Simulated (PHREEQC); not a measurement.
Part of a PHREEQC output (ion-association model, phreeqc.dat) (species under 1e-09 mol/kgw left out):

```
Initial solution 1.

-----------------------------Solution composition------------------------------

	Elements           Molality       Moles

	K                 2.000e-01   2.000e-01
	Na                1.600e-02   1.600e-02
	P                 1.000e-01   1.000e-01
	S(6)              1.600e-02   1.600e-02

----------------------------Description of solution----------------------------

                                       pH  =   7.442      Charge balance
                                       pe  =   4.000
    Specific Conductance (µS/cm,  25°C)  = 17294
                        Density (g/cm³)  =   1.01268
                               Volume (L)  =   1.00658
                        Activity of water  =   0.995
                 Ionic strength (mol/kgw)  =   2.929e-01
                       Mass of water (kg)  =   1.000e+00
                 Total alkalinity (eq/kg)  =   8.400e-02
                       Temperature (°C)  =  25.00
                  Electrical balance (eq)  =   4.922e-12
 Percent error, 100*(Cat-|An|)/(Cat+|An|)  =   0.00
                               Iterations  =  10
                                  Total H  = 1.111284e+02
                                  Total O  = 5.597022e+01

----------------------------Distribution of species----------------------------

                                               Log       Log       Log    mole V
   Species          Molality    Activity  Molality  Activity     Gamma  cm³/mol

   OH-             4.125e-07   2.788e-07    -6.385    -6.555    -0.170     -3.31
   H+              4.611e-08   3.611e-08    -7.336    -7.442    -0.106      0.00
   H2O             5.551e+01   9.946e-01     1.744    -0.002     0.000     18.07
K             2.000e-01
   K+              1.893e-01   1.292e-01    -0.723    -0.889    -0.166      9.42
   KHPO4-          6.935e-03   5.014e-03    -2.159    -2.300    -0.141     38.92
   KSO4-           3.806e-03   2.752e-03    -2.420    -2.560    -0.141     34.59
Na            1.600e-02
   Na+             1.517e-02   1.109e-02    -1.819    -1.955    -0.136     -0.82
   NaHPO4-         5.954e-04   4.305e-04    -3.225    -3.366    -0.141     54.44
   NaSO4-          2.331e-04   1.685e-04    -3.633    -3.773    -0.141     18.46
P             1.000e-01
   HPO4-2          7.646e-02   1.990e-02    -1.117    -1.701    -0.585      8.63
   H2PO4-          1.601e-02   1.157e-02    -1.796    -1.937    -0.141     34.02
   KHPO4-          6.935e-03   5.014e-03    -2.159    -2.300    -0.141     38.92
   NaHPO4-         5.954e-04   4.305e-04    -3.225    -3.366    -0.141     54.44
   PO4-3           7.032e-06   2.485e-07    -5.153    -6.605    -1.452    -19.20
   H3PO4           5.752e-08   6.153e-08    -7.240    -7.211     0.029     47.41
S(6)          1.600e-02
   SO4-2           1.196e-02   3.031e-03    -1.922    -2.518    -0.596     16.44
   KSO4-           3.806e-03   2.752e-03    -2.420    -2.560    -0.141     34.59
   NaSO4-          2.331e-04   1.685e-04    -3.633    -3.773    -0.141     18.46
   HSO4-           1.449e-08   1.064e-08    -7.839    -7.973    -0.134     40.73

------------------------------Saturation indices-------------------------------

  Phase               SI** log IAP   log K(298 K,   1 atm)

  H2(g)           -22.93    -26.03   -3.10  H2
  H2O(g)           -1.51     -0.00    1.50  H2O
  O2(g)           -37.42    -40.32   -2.89  O2

**For a gas, SI = log10(fugacity). Fugacity = pressure * phi / 1 atm.
  For ideal gases, phi = 1.
```

**Question.** What share of the S does its main species hold, and what mean charge does dissolved S carry?

**Answer.** SO4-2 holds 75 % of the S; over all its species the charge per S is -1.75.

No solid was allowed to form. Rows of some solids may be left out of the saturation table. The pe isn't typed and stays at its default of 4, so the indices of metals, sulfur and redox gases mean little.
